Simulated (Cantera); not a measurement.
What does this Cantera script print?

```python
import numpy as np
import cantera as ct

gas_names = """
    C CN CO CO2 C2 CCN CNC C2N2 C2O C3 C3O2 C4 C4N2 C5 N NCO NO NO2 NO3 N2 N2O O O2 O3 Si SiC SiC2 SiN
    SiO SiO2 Si2 Si2C Si2N Si3
""".split()
cond_names = """
    C(gr) Si(cr) Si(L) SiC(b) SiO2(Lqz) SiO2(hqz) SiO2(L) Si2N2O(s) Si3N4(a)
""".split()


# ... load() reads the species with a 1 bar reference pressure and builds the phases ...
atoms = {
    'SiC': {'Si': 1, 'C': 1},
    'CO2': {'C': 1, 'O': 2},
    'N2': {'N': 2},
}
top_T = {'C(gr)': 4500, 'SiC(b)': 3050, 'Si2N2O(s)': 2100, 'Si3N4(a)': 2400}  # K; cautious upper limits of use, not melting points


# ... equilibrate(T, P, feed) seeds the gas with the atoms and calls Mixture.equilibrate('TP', solver="vcs", rtol=1e-11, max_steps=5000) ...
results = []
feed = {'SiC': 1, 'CO2': 0.026, 'N2': 1.1}  # mol
T = 1525  # K
P = 101325  # Pa
mix = equilibrate(T, P, feed)
results.append((T, P, feed, dict(zip(mix.species_names, mix.species_moles))))
print(gas.report(threshold=1e-06))
for i in range(1, mix.n_phases):
    print(f"{mix.phase(i).name:16s} {mix.phase_moles(i):12.5e} mol")
```

Output:

```
       temperature   1525 K
          pressure   1.0132e+05 Pa
           density   0.22387 kg/m^3
  mean mol. weight   28.014 kg/kmol
   phase of matter   gas

                          1 kg             1 kmol
                     ---------------   ---------------
          enthalpy        1.4002e+06        3.9224e+07  J
   internal energy        9.4754e+05        2.6544e+07  J
           entropy            8650.4        2.4233e+05  J/K
    Gibbs function       -1.1792e+07       -3.3033e+08  J
 heat capacity c_p            1243.9             34846  J/K
 heat capacity c_v            947.09             26532  J/K

                      mass frac. Y      mole frac. X     chem. pot. / RT
                     ---------------   ---------------   ---------------
                CO        0.00013539        0.00013541           -44.427
                N2           0.99986           0.99986            -26.05
     [  +32 minor]         1.134e-07        7.1202e-08

C(gr)             1.02594e+00 mol
Si(cr)            0.00000e+00 mol
SiC(b)            0.00000e+00 mol
SiO2(hqz)         0.00000e+00 mol
Si2N2O(s)         5.19389e-02 mol
Si3N4(a)          2.98707e-01 mol
```

Cantera equilibrium calculation (NASA polynomials, part measured and part estimated; ideal gas, pure solids and liquids). Mutual solubility and eutectic melting of coexisting phases are not modelled.
